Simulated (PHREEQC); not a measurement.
Dissolve 0.023 mol/kgw H3PO4, 0.0052 mol/kgw HCl and 0.042 mol/kgw H3AsO4 at 60 °C. Closed to the air; pH follows from the charge balance.

Computed with PHREEQC (ion-association model, wateq4f.dat).

```tsv
quantity	before	after
pH	1.77	2.43
ionic strength (mol/kgw)	0.0192	0.00401
H3AsO4 (mol/kgw)	0.0335	0.00203
H3PO4 (mol/kgw)	0.0175	0.000982
H2AsO4- (mol/kgw)	0.00850	0.00217
H2PO4- (mol/kgw)	0.00554	0.00132
```

Task: Name the change that produced these shifts.
(A) diluted 10-fold with water
(B) H3AsO4 from 0.042 to 0.0084 mol/kgw
(C) 0.00091 mol/kgw NaAsO2 added
(D) 0.016 mol/kgw HNO3 added
(E) HCl from 0.0052 to 0.00052 mol/kgw

Result: A, diluted 10-fold with water

This is a speciation only: nothing precipitates in the calculation. H3PO4, which wateq4f.dat lacks, is added to it with the constant of phreeqc.dat. Constants without temperature data keep their 25 °C values here.
